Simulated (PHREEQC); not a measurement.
Synthetic water in mmol/kgw, 25 °C, pH 3.39, pe 12.2:

```csv
constituent,mmol/kgw
Na,92.1
K,0.097
Ca,0.912
Mg,4.61
Cl,12.3
S(6),46.2
Si,0.064
Cu(2),0.0842
Li,2.03
Sr,0.635
```

Cl is adjusted to close the charge balance.
Valence states are taken as typed.

Model: ion-association model, phreeqc.dat, run in PHREEQC.

Each row changes one thing in this solution. No solid was allowed to form.

| case | ionic strength (mol/kgw) | Na+ (mol/kgw) | SO4-2 (mol/kgw) | NaSO4- (mol/kgw) | MgSO4 (mol/kgw) | Mg+2 (mol/kgw) | SI of Quartz (SiO2) | SI of Celestite (SrSO4) |
|---|---|---|---|---|---|---|---|---|
| as made | 0.136 | 0.0867 | 0.0369 | 0.00539 | 0.00237 | 0.00224 | -0.20 | +0.85 |
| K from 0.097 to 0.194 mmol/kgw | 0.136 | 0.0867 | 0.0369 | 0.00538 | 0.00237 | 0.00224 | -0.20 | +0.85 |
| all concentrations times 2 at the same typed pH | 0.259 | 0.169 | 0.0687 | 0.0155 | 0.00523 | 0.00399 | +0.12 | +1.20 |
| temperature from 25 to 50 °C at the same typed pH | 0.132 | 0.0863 | 0.0356 | 0.00575 | 0.00292 | 0.00169 | -0.54 | +0.91 |

Some of these states are supersaturated (in Celestite, Quartz (slow to form), for instance). Constants without temperature data keep their 25 °C values here.
